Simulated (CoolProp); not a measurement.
The fluid at 469.57 K and 5.04 MPa is throttled through a valve to 2.26 MPa with no heat exchange. The same conditions are run with several fluids, on thermodynamics alone (safety and materials aside).

Model: reference Helmholtz-energy equation of state of each fluid (CHF3 (R23): Penoncello 2003; R1224YDZ: Akasaka 2023; dry air: Lemmon 2000; n-butane: Bücker 2006; R407C: Lemmon 2003), in CoolProp. Blends and air are pseudo-pure fits.

| fluid | temperature change (K) | final density (kg/m³) |
|---|---|---|
| CHF3 (R23) | (withheld) | (withheld) |
| R1224YDZ | (withheld) | (withheld) |
| dry air | (withheld) | 16.7 |
| n-butane | (withheld) | 45.0 |
| R407C | (withheld) | (withheld) |

**Question.** Some entries are withheld; supply them.

**Answer.** 
- CHF3 (R23), temperature change (K): -9.8
- CHF3 (R23), final density (kg/m³): 42.8
- R1224YDZ, temperature change (K): -33.5
- R1224YDZ, final density (kg/m³): 126
- dry air, temperature change (K): -1.5
- n-butane, temperature change (K): -27.4
- R407C, temperature change (K): -14.1
- R407C, final density (kg/m³): 55.6
